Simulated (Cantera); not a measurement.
FeS2 + H2 (hydrogen reduction and annealing atmospheres)

A closed system holds: 1 mol FeS2, a varied amount of H2, held at 64.0 Pa.

Method: chemical equilibrium by Gibbs-energy minimisation in Cantera with the NASA 1993 tables (ideal gas, pure condensed phases). Candidate condensed phases: Fe, FeS, FeS2, S; 8 gas species. Metal and sulfide melt together well below either melting point, which pure phases cannot show. Mutual solubility and eutectic melting of coexisting phases are not modelled. FeS: taken at fixed stoichiometry. The numbers say what is thermodynamically allowed, not how fast it happens.

### Question
Map the stable condensed phases over T = 1148, 1198, 1248, 1298, 1348, 1398, 1448, 1498, 1548, 1598, 1648, 1698, 1748, 1798 K and n(H2) in mol = 0.69, 1.2, 1.6, 2.1, 2.6, 3.1, 3.5, 4, 4.5, 5, 5.4, 5.9, 6.4.

### Answer
```
T in K \ n(H2) in mol
         0.69  1.2  1.6  2.1  2.6  3.1  3.5    4  4.5    5  5.4  5.9  6.4
   1798     A    A    A    A    A    A    A    A    A    A    A    A    A
   1748     B    A    A    A    A    A    A    A    A    A    A    A    A
   1698     C    C    B    B    B    A    A    A    A    A    A    A    A
   1648     C    C    C    C    B    B    B    B    B    B    A    A    A
   1598     C    C    C    C    C    C    C    C    C    B    B    B    B
   1548     C    C    C    C    C    C    C    C    C    C    C    C    C
   1498     C    C    C    C    C    C    C    C    C    C    C    C    C
   1448     C    C    C    C    C    C    C    C    C    C    C    C    C
   1398     C    C    C    C    C    C    C    C    C    C    C    C    C
   1348     C    C    C    C    C    C    C    C    C    C    C    C    C
   1298     C    C    C    C    C    C    C    C    C    C    C    C    C
   1248     C    C    C    C    C    C    C    C    C    C    C    C    C
   1198     C    C    C    C    C    C    C    C    C    C    C    C    C
   1148     C    C    C    C    C    C    C    C    C    C    C    C    C
```
A: Fe; B: Fe + FeS; C: FeS.
